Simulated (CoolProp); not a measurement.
A single-stage vapour-compression cycle with the fluid: evaporating at 223.15 K (dew point), condensing at 255.15 K (bubble point), superheat 5 K, subcooling 2 K, compressor efficiency 0.6, no pressure losses. The same conditions are run with several fluids, on thermodynamics alone (safety and materials aside).

The numbers come from the reference Helmholtz-energy equation of state of each fluid (isobutene: Lemmon 2005; propane: Lemmon 2009; R1234yf: Lemmon 2022; isobutane: Bücker 2006; C2F6 (R116): Lemmon 2006; R143a: Lemmon and Jacobsen 2000) in CoolProp.

```csv
fluid,cooling COP,pressure ratio,discharge temperature (K),refrigerating effect (kJ/kg),volumetric capacity (kJ/m³)
isobutene,3.81,5.02,297.0,373,143
propane,3.76,3.72,296.4,372,627
R1234yf,3.73,4.39,283.3,159,363
isobutane,3.80,4.69,289.7,340,177
C2F6 (R116),3.29,3.00,269.5,74.2,2230
R143a,3.70,3.82,292.4,192,787
```
